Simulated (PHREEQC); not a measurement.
A made-up water analysis in mmol/kgw, 40 °C, pH 6.02: Na 174; K 57.8; Ca 19.8; Mg 24.8; Cl 313; S(6) 9.22; Alkalinity (meq/kgw) 0.0933; Ba 0.02; Sr 1.23.

Valence states are taken as typed.

Equilibrium calculation in PHREEQC: Pitzer model, pitzer.dat.

```json
{
  "ionic_strength": "0.383 mol/kgw",
  "activity_of_water": "0.990",
  "specific_conductance": "41500 µS/cm",
  "density": "1.006 g/cm³",
  "osmotic_coefficient": "0.897",
  "charge_balance_error": "-1.2 %"
}
```

```json
[
 {"species": "Cl-", "molality": "0.313", "activity": "0.209", "log γ": "-0.176"},
 {"species": "Na+", "molality": "0.174", "activity": "0.125", "log γ": "-0.145"},
 {"species": "K+", "molality": "0.0578", "activity": "0.0396", "log γ": "-0.164"},
 {"species": "Mg+2", "molality": "0.0248", "activity": "0.00647", "log γ": "-0.584"},
 {"species": "Ca+2", "molality": "0.0198", "activity": "0.00479", "log γ": "-0.616"},
 {"species": "SO4-2", "molality": "0.00922", "activity": "0.00112", "log γ": "-0.915"},
 {"species": "Sr+2", "molality": "0.00123", "activity": "0.000304", "log γ": "-0.608"},
 {"species": "CO2", "molality": "0.000116", "activity": "0.000121", "log γ": "0.022"},
 {"species": "HCO3-", "molality": "9.46e-5", "activity": "6.50e-5", "log γ": "-0.163"},
 {"species": "Ba+2", "molality": "2.00e-5", "activity": "4.37e-6", "log γ": "-0.661"}
]
```

Precipitation was switched off in this run. The solution is supersaturated, for example in Barite, Celestite, so a real one may precipitate; this is no full list. Away from 25 °C the constants follow the database's enthalpies or fits; those with neither stay at their 25 °C values.
